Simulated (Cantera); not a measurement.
What does this Cantera script print?

```python
import numpy as np
import cantera as ct

gas = ct.Solution("gri30.yaml")
gas.TPX = 373, 500000, {'C2H4': 1, 'O2': 6, 'N2': 27}
inlet = ct.Reservoir(gas, clone=True)
gas.equilibrate("HP")  # start burning
reactor = ct.IdealGasConstPressureReactor(gas, energy="on", clone=False)
exhaust = ct.Reservoir(gas, clone=True)
tau = [0.33, 0.12, 0.044, 0.016, 0.0058, 0.0021, 0.00076, 0.00028, 0.0001, 3.7e-05, 1.3e-05][0]
for a, b in ((inlet, reactor), (reactor, exhaust)):
    ct.MassFlowController(a, b, mdot=lambda t: reactor.mass / tau)
net = ct.ReactorNet([reactor])
show = ['C2H4', 'O2', 'O', 'H2O2', 'CH2O']

rows = []
print(f"{'tau/s':>10s}{'T/K':>9s}" + "".join(f"{s:>11s}" for s in show))
for tau in [0.33, 0.12, 0.044, 0.016, 0.0058, 0.0021, 0.00076, 0.00028, 0.0001, 3.7e-05, 1.3e-05]:
    net.initial_time = 0.0
    net.advance(30 * tau)
    before = gas.X
    net.advance(40 * tau)
    drift = np.max(np.abs(gas.X - before) / (gas.X + 1e-9))
    rows.append([gas.T, *gas[show].X, drift])
    print(f"{tau:10.3e}{gas.T:9.1f}" + "".join(f"{x:11.3e}" for x in gas[show].X))
```

It prints:

```
     tau/s      T/K       C2H4         O2          O       H2O2       CH2O
 3.300e-01   1514.3  4.674e-06  8.828e-02  6.735e-06  6.432e-08  2.561e-07
 1.200e-01   1513.0  9.058e-06  8.834e-02  1.255e-05  1.064e-07  5.276e-07
 4.400e-02   1510.4  1.717e-05  8.847e-02  2.344e-05  1.737e-07  1.088e-06
 1.600e-02   1505.2  3.235e-05  8.874e-02  4.372e-05  2.834e-07  2.298e-06
 5.800e-03   1494.6  6.153e-05  8.933e-02  7.920e-05  4.721e-07  5.054e-06
 2.100e-03   1470.6  1.258e-04  9.075e-02  1.301e-04  8.820e-07  1.223e-05
 7.600e-04    373.0  2.941e-02  1.765e-01 -3.108e-33 -4.158e-18 -4.027e-18
 2.800e-04    373.0  2.941e-02  1.765e-01  8.519e-36 -4.430e-21 -4.291e-21
 1.000e-04    373.0  2.941e-02  1.765e-01  3.451e-37 -2.798e-22 -2.710e-22
 3.700e-05    373.0  2.941e-02  1.765e-01 -6.694e-38 -1.768e-23 -1.712e-23
 1.300e-05    373.0  2.941e-02  1.765e-01 -3.386e-38 -1.116e-24 -1.081e-24
```

Cantera simulation using GRI-Mech 3.0 (53 species, 325 reactions); the numbers are that mechanism's predictions, not measurements. GRI-Mech 3.0 was tuned for natural gas; its chemistry of ethylene as a main component is partial and can be far from experiment.
